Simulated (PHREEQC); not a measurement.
**Polishing slurry liquid (model solution)**

Dissolve 0.022 mol/kgw K2CO3, 4.1e-06 mol/kgw H4SiO4 and 0.0004 mol/kgw CO2 at 25 °C. Closed to the air; pH follows from the charge balance.

Model: ion-association model, phreeqc.dat, run in PHREEQC.

### Question
Give the saturation index SI = log(IAP/K) of Chalcedony (SiO2), SiO2(a) (SiO2), Quartz (SiO2), before anything precipitates. Which could form?

### Answer
Chalcedony -3.16; SiO2(a) -4.00; Quartz -2.73. All of them are undersaturated. (pH 11.03.)

A positive SI says that a solid can form, not how fast.
